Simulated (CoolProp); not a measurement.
The fluid at 293.15 K and 0.0138 MPa is throttled through a valve to 0.00741 MPa with no heat exchange. The same conditions are run with several fluids, on thermodynamics alone (safety and materials aside).

Values from CoolProp's reference Helmholtz-energy equation of state of each fluid (acetone: Lemmon 2006; chlorine: Thol 2021; R410A: Lemmon 2003; dimethyl ether: Wu 2011; normal hydrogen: Leachman 2009). Blends and air are pseudo-pure fits.

| fluid | temperature change (K) | final density (kg/m³) |
|---|---|---|
| acetone | … | … |
| chlorine | -0.2 | … |
| R410A | … | … |
| dimethyl ether | -0.2 | … |
| normal hydrogen | … | … |

**Question.** Some entries are withheld; supply them.

**Answer.** 
- acetone, temperature change (K): -1.0
- acetone, final density (kg/m³): 0.178
- chlorine, final density (kg/m³): 0.216
- R410A, temperature change (K): -0.1
- R410A, final density (kg/m³): 0.221
- dimethyl ether, final density (kg/m³): 0.140
- normal hydrogen, temperature change (K): +0.0
- normal hydrogen, final density (kg/m³): 0.00613
